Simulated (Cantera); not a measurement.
**Reactions in the system Al-N-O**

Standard-state values (1 bar) from the NASA 1993 polynomials, evaluated with Cantera. Values are per mole of reaction as written; species without (g) are pure solids or liquids, kept so even where they would boil at 1 bar.

6 AlN + O₃(g) ⇌ 3 N₂O(g) + 6 Al

```json
[
 {"T (K)": "1300", "ΔH° (kJ)": "2085.7", "ΔS° (J/K)": "557.2", "ΔG° (kJ)": "1361.3", "log10 K": "-54.70"},
 {"T (K)": "1450", "ΔH° (kJ)": "2086.7", "ΔS° (J/K)": "558.0", "ΔG° (kJ)": "1277.6", "log10 K": "-46.02"},
 {"T (K)": "1600", "ΔH° (kJ)": "2087.5", "ΔS° (J/K)": "558.5", "ΔG° (kJ)": "1193.9", "log10 K": "-38.98"},
 {"T (K)": "1750", "ΔH° (kJ)": "2088.0", "ΔS° (J/K)": "558.8", "ΔG° (kJ)": "1110.1", "log10 K": "-33.13"},
 {"T (K)": "1900", "ΔH° (kJ)": "2088.1", "ΔS° (J/K)": "558.9", "ΔG° (kJ)": "1026.2", "log10 K": "-28.21"},
 {"T (K)": "2050", "ΔH° (kJ)": "2087.9", "ΔS° (J/K)": "558.8", "ΔG° (kJ)": "942.4", "log10 K": "-24.01"}
]
```
